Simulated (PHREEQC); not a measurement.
## Acid mine or pickling water

Model water analysis in mg/kgw, 20 °C, pH 2.36, pe 10.7:

```csv
constituent,mg/kgw
Na,2060
K,133
Ca,286
Mg,170
Cl,378
S(6) as SO4,5740
Sr,8.51
```

Valence states are taken as typed.

The numbers come from PHREEQC with the ion-association model, wateq4f.dat.

Each row changes one thing in this solution. No solid was allowed to form.

```csv
case,ionic strength (mol/kgw),Na+ (mol/kgw),SO4-2 (mol/kgw),HSO4- (mol/kgw),NaSO4- (mol/kgw),Ca+2 (mol/kgw),SI of Celestite (SrSO4),SI of Gypsum (CaSO4:2H2O)
as made,0.154,0.0843,0.0406,0.00671,0.00535,0.00381,+0.01,-0.18
Na from 2060 to 4120 mg/kgw,0.195,0.170,0.0382,0.00593,0.00935,0.00420,-0.04,-0.23
temperature from 20 to 75 °C at the same typed pH,0.133,0.0848,?,0.0179,?,0.00378,+0.06,-0.26
Ca from 286 to 143 mg/kgw,0.152,?,0.0418,0.00692,0.00552,0.00188,+0.02,-0.47
```

Task: Complete the blanks.

Result: 
- temperature from 20 to 75 °C at the same typed pH, SO4-2 (mol/kgw): 0.0286
- temperature from 20 to 75 °C at the same typed pH, NaSO4- (mol/kgw): 0.00482
- Ca from 286 to 143 mg/kgw, Na+ (mol/kgw): 0.0841

Species that the database lacks are ignored. Some of these states are supersaturated (in Celestite, for instance). At this temperature some constants are extrapolated from 25 °C, and those without enthalpy data are left unchanged.
